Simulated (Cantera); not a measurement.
An adiabatic, constant-volume homogeneous reactor starts with C2H4 : O2 : N2 = 1 : 2 : 7.52 (molar parts), at 1200 K and 2200000 Pa.

Computed with Cantera and GRI-Mech 3.0 (53 species, 325 reactions). GRI-Mech 3.0 was tuned for natural gas; its chemistry of ethylene as a main component is partial and can be far from experiment. The pressure lies above the range GRI-Mech 3.0 was tuned for (to about 10 atm). Above 3000 K some thermodynamic fits are extrapolated.

Problem. Predict: time of steepest temperature rise; temperature at 1.00 s; equilibrium temperature; x(O2) at 1.00 s; x(HCN) at 1.00 s; x(H2O2) at 1.00 s; x(NO2) at 1.00 s.

Solution. 
```
Property                                                              Result
---------------------------------  -----------------------------------------
time of steepest temperature rise                                   0.961 ms
temperature at 1.00 s                                                 3224 K
equilibrium temperature                                               3224 K
x(O2) at 1.00 s                    0.000780 (gas-phase equilibrium 0.000780)
x(HCN) at 1.00 s                     1.23e-6 (gas-phase equilibrium 1.23e-6)
x(H2O2) at 1.00 s                    6.25e-7 (gas-phase equilibrium 6.25e-7)
x(NO2) at 1.00 s                     8.36e-7 (gas-phase equilibrium 8.36e-7)
```
